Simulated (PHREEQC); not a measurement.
Model water analysis in mg/L, 40 °C, pH 3.76, pe 9:

```tsv
constituent	mg/L
Na	261
K	11.5
Ca	111
Mg	154
Cl	97.5
S(6) as SO4	1300
Sr	6.69
```

Valence states are taken as typed.

All values are PHREEQC results (ion-association model, phreeqc.dat), not measurements.

```
quantity                     before    after
-------------------------  --------  -------
ionic strength (mol/kgw)     0.0372   0.0996
SO4-2 (mol/kgw)             0.00943   0.0250
Mg+2 (mol/kgw)              0.00354  0.00869
MgSO4 (mol/kgw)             0.00281   0.0104
Ca+2 (mol/kgw)              0.00191  0.00499
CaSO4 (mol/kgw)            0.000868  0.00336
SI of Celestite (SrSO4)       -0.19    +0.40
SI of Gypsum (CaSO4:2H2O)     -0.76    -0.16
```

Q: Which change was made?
A) Ca from 111 to 222 mg/L
B) temperature from 40 to 35 °C at the same typed pH
C) all concentrations times 3 at the same typed pH

A: C, all concentrations times 3 at the same typed pH

Precipitation was switched off in this run. Some of these states are supersaturated (in Celestite, for instance). Away from 25 °C the constants follow the database's enthalpies or fits; those with neither stay at their 25 °C values.
